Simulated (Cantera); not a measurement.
What does this Cantera script print?

```python
import numpy as np
import cantera as ct

gas_names = """
    O2 CL2
""".split()
cond_names = """
    Sr(L) SrCL2(L) SrO(s)
""".split()


def load(file, names, dense=False):
    # The tables refer to 1 bar. Condensed volumes are neglected.
    table = {s.name: s for s in ct.Species.list_from_file(file)}
    out = []
    for n in names:
        d = dict(table[n].input_data)
        d["thermo"] = dict(d["thermo"], **{"reference-pressure": 1e5})
        if dense:
            d["equation-of-state"] = {"model": "constant-volume", "density": "1e6 g/cm^3"}
        out.append(ct.Species.from_dict(d))
    return out


species = {s.name: s for s in load("nasa_gas.yaml", gas_names) + load("nasa_condensed.yaml", cond_names)}
T = 1250
g = {n: (s.thermo.h(T) - T * s.thermo.s(T)) / (ct.gas_constant * T * np.log(10)) for n, s in species.items()}
valid = cond_names  # the entries whose range holds T


def stable(la, lb):
    # potentials (over RT ln 10) of the two non-metals from log10 p(O2) and log10 p(CL2) in bar
    mu = {}
    mu["O"] = (g["O2"] + la) / 2
    mu["Cl"] = (g["CL2"] + lb) / 2
    cost = {}
    for n in valid:
        c = species[n].composition
        cost[n] = (g[n] - sum(c.get(e, 0) * m for e, m in mu.items())) / c["Sr"]
    return min(cost, key=cost.get)


results = []
for lb in [0, -2.2, -4.3, -6.5, -8.6, -10.8, -12.9, -15.1, -17.2, -19.4, -21.5, -23.7, -25.8, -28]:
    row = [stable(la, lb) for la in [-23, -21.8, -20.6, -19.4, -18.2, -17, -15.8, -14.6, -13.4, -12.2, -11, -9.8, -8.6, -7.4, -6.2, -5, -3.8, -2.6, -1.4, -0.2, 1]]
    results.append(row)
    print(f"{lb:6.1f}  " + " ".join(f"{valid.index(n):x}" for n in row))
print("key: " + ", ".join(f"{i:x} {n}" for i, n in enumerate(valid)))
```

Result:

```
   0.0  1 1 1 1 1 1 1 1 1 1 1 1 1 1 1 1 1 1 1 1 1
  -2.2  1 1 1 1 1 1 1 1 1 1 1 1 1 1 1 1 1 1 1 1 1
  -4.3  1 1 1 1 1 1 1 1 1 1 1 1 1 1 1 1 1 1 1 1 1
  -6.5  1 1 1 1 1 1 1 1 1 1 1 1 1 1 1 1 1 1 1 1 1
  -8.6  1 1 1 1 1 1 1 1 1 1 1 1 1 1 1 1 1 2 2 2 2
 -10.8  1 1 1 1 1 1 1 1 1 1 1 1 1 1 2 2 2 2 2 2 2
 -12.9  1 1 1 1 1 1 1 1 1 1 2 2 2 2 2 2 2 2 2 2 2
 -15.1  1 1 1 1 1 1 1 2 2 2 2 2 2 2 2 2 2 2 2 2 2
 -17.2  1 1 1 2 2 2 2 2 2 2 2 2 2 2 2 2 2 2 2 2 2
 -19.4  2 2 2 2 2 2 2 2 2 2 2 2 2 2 2 2 2 2 2 2 2
 -21.5  2 2 2 2 2 2 2 2 2 2 2 2 2 2 2 2 2 2 2 2 2
 -23.7  2 2 2 2 2 2 2 2 2 2 2 2 2 2 2 2 2 2 2 2 2
 -25.8  2 2 2 2 2 2 2 2 2 2 2 2 2 2 2 2 2 2 2 2 2
 -28.0  2 2 2 2 2 2 2 2 2 2 2 2 2 2 2 2 2 2 2 2 2
key: 0 Sr(L), 1 SrCL2(L), 2 SrO(s)
```

Standard-state values (1 bar) from the NASA 1993 polynomials, evaluated with Cantera. Not in the tables: the peroxide, oxide halides.
